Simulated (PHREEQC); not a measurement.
Part of a PHREEQC output (ion-association model, phreeqc.dat) (species under 1e-09 mol/kgw left out):

```
Initial solution 1.

-----------------------------Solution composition------------------------------

	Elements           Molality       Moles

	K                 6.600e-02   6.600e-02
	P                 5.400e-02   5.400e-02

----------------------------Description of solution----------------------------

                                       pH  =   6.241      Charge balance
                                       pe  =   4.000
    Specific Conductance (µS/cm,  65°C)  = 12313
                        Density (g/cm³)  =   0.98616
                               Volume (L)  =   1.02195
                        Activity of water  =   0.998
                 Ionic strength (mol/kgw)  =   7.692e-02
                       Mass of water (kg)  =   1.000e+00
                 Total alkalinity (eq/kg)  =   1.200e-02
                       Temperature (°C)  =  65.00
                  Electrical balance (eq)  =  -1.316e-10
 Percent error, 100*(Cat-|An|)/(Cat+|An|)  =  -0.00
                               Iterations  =   7
                                  Total H  = 1.111084e+02
                                  Total O  = 5.572222e+01

----------------------------Distribution of species----------------------------

                                               Log       Log       Log    mole V
   Species          Molality    Activity  Molality  Activity     Gamma  cm³/mol

   H+              6.952e-07   5.738e-07    -6.158    -6.241    -0.083      0.00
   OH-             2.851e-07   2.186e-07    -6.545    -6.660    -0.115     -3.66
   H2O             5.551e+01   9.980e-01     1.744    -0.001     0.000     18.37
K             6.600e-02
   K+              6.546e-02   5.031e-02    -1.184    -1.298    -0.114     10.05
   KHPO4-          5.431e-04   4.295e-04    -3.265    -3.367    -0.102     36.43
P             5.400e-02
   H2PO4-          4.199e-02   3.321e-02    -1.377    -1.479    -0.102     32.46
   HPO4-2          1.146e-02   4.379e-03    -1.941    -2.359    -0.418      5.60
   KHPO4-          5.431e-04   4.295e-04    -3.265    -3.367    -0.102     36.43
   H3PO4           4.197e-06   4.272e-06    -5.377    -5.369     0.008     48.79
   PO4-3           7.025e-08   6.960e-09    -7.153    -8.157    -1.004    -25.33

------------------------------Saturation indices-------------------------------

  Phase               SI** log IAP   log K(338 K,   1 atm)

  H2(g)           -20.65    -23.78   -3.14  H2
  H2O(g)           -0.61     -0.00    0.61  H2O
  O2(g)           -30.35    -33.43   -3.08  O2

**For a gas, SI = log10(fugacity). Fugacity = pressure * phi / 1 atm.
  For ideal gases, phi = 1.
```

**Question.** What share of the P does its main species hold, and what mean charge does dissolved P carry?

**Answer.** H2PO4- holds 78 % of the P; over all its species the charge per P is -1.21.

This is a speciation only: nothing precipitates in the calculation. At this temperature some constants are extrapolated from 25 °C, and those without enthalpy data are left unchanged. Rows of some solids may be left out of the saturation table. The pe isn't typed and stays at its default of 4, so the indices of metals, sulfur and redox gases mean little. Solids whose constants lack an enthalpy keep their 25 °C log K in the table.
